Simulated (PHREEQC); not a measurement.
Solution A (0.19 mol NaCl, 0.0011 mol K2CO3 and 0.00035 mol CsI per kg of water) is mixed with solution B (4.9 mmol/kgw NiCl2, 7.1 mmol/kgw NaCl and 0.25 mmol/kgw H2SO4) at 20 °C; shares are by mass of water, 1 kg in all. O2 is buffered at 0.21 atm. No CO2 enters from the air. The run lets Ni(OH)2, NiCO3, Ni4(OH)6SO4, Halite, Mirabilite, Morenosite, Nahcolite, Natron precipitate or redissolve, and no other solid.

All values are PHREEQC results (ion-association model, wateq4f.dat), not measurements.

| share of solution B | pH | Ni(OH)2 (mol) | Ni in solution (mol/kgw) | Ni+2 (mol/kgw) | HCO3- (mol/kgw) | SO4-2 (mol/kgw) | CO3-2 (mol/kgw) |
|---|---|---|---|---|---|---|---|
| 0 | 10.36 | 0 | 0 | 0 | 0.000206 | 0 | 0.000474 |
| 0.1 | 8.13 | 0.000444 | 4.56e-5 | 4.57e-6 | 0.000871 | 1.98e-5 | 1.14e-5 |
| 0.2 | 7.17 | 0.000308 | 0.000672 | 0.000373 | 0.000548 | 4.00e-5 | 7.61e-7 |
| 0.3 | 6.98 | 0.000218 | 0.00125 | 0.000851 | 0.000401 | 6.05e-5 | 3.53e-7 |
| 0.4 | 6.87 | 0.000140 | 0.00182 | 0.00137 | 0.000300 | 8.12e-5 | 1.99e-7 |
| 0.5 | 6.79 | 6.82e-5 | 0.00238 | 0.00191 | 0.000223 | 0.000102 | 1.18e-7 |
| 0.6 | 6.72 | 2.86e-7 | 0.00294 | 0.00247 | 0.000160 | 0.000123 | 7.00e-8 |
| 0.7 | 6.35 | 0 | 0.00343 | 0.00306 | 0.000120 | 0.000143 | 2.12e-8 |
| 0.8 | 5.50 | 0 | 0.00392 | 0.00366 | 2.90e-5 | 0.000162 | 6.92e-10 |
| 0.9 | 3.70 | 0 | 0.00441 | 0.00419 | 2.75e-7 | 0.000178 | 9.76e-14 |
| 1 | 3.36 | 0 | 0.00490 | 0.00473 | 0 | 0.000188 | 0 |

Ni(OH)2 from share of solution B = 0.05 (pH 9.70), last present at share of solution B = 0.6.

The database's nickel carbonate constants are estimates that later reviews lower a good deal. The database's Ni(OH)2 is the aged solid; a fresh precipitate is more soluble.
